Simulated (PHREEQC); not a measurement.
Predominance of Mn at 10 °C: total Mn 5e-06 mol/kgw, in an inert sodium salt; pH is set by adding NaOH or an inert acid, and the ionic strength runs from 0.0010 to 0.43 mol/kgw over the map. No CO2 enters from the air. The second axis is log10 of total C(4) in mol/kgw; Mn is present as Mn(2), closed to oxygen. Only these solids could form: Rhodochrosite, Pyrochroite.  Each point names the form that holds most of the Mn.

Model: ion-association model, wateq4f.dat, run in PHREEQC.

```
log total C(4) | pH from 1 to 9 in steps of 0.5
    -1 | a a a a a a a a a a a c c b b b b
 -1.42 | a a a a a a a a a a a a c b b b b
 -1.83 | a a a a a a a a a a a a a b b b b
 -2.25 | a a a a a a a a a a a a a a b b b
 -2.67 | a a a a a a a a a a a a a a b b b
 -3.08 | a a a a a a a a a a a a a a a b b
  -3.5 | a a a a a a a a a a a a a a a a b
 -3.92 | a a a a a a a a a a a a a a a a a
 -4.33 | a a a a a a a a a a a a a a a a a
 -4.75 | a a a a a a a a a a a a a a a a a
 -5.17 | a a a a a a a a a a a a a a a a a
 -5.58 | a a a a a a a a a a a a a a a a a
    -6 | a a a a a a a a a a a a a a a a a
```

Key: a = Mn+2, b = Rhodochrosite (solid), c = MnHCO3+.

Phases and species missing from the database can't appear, and slow reactions may keep a real system off this map. Away from 25 °C the constants follow the database's enthalpies or fits; those with neither stay at their 25 °C values.
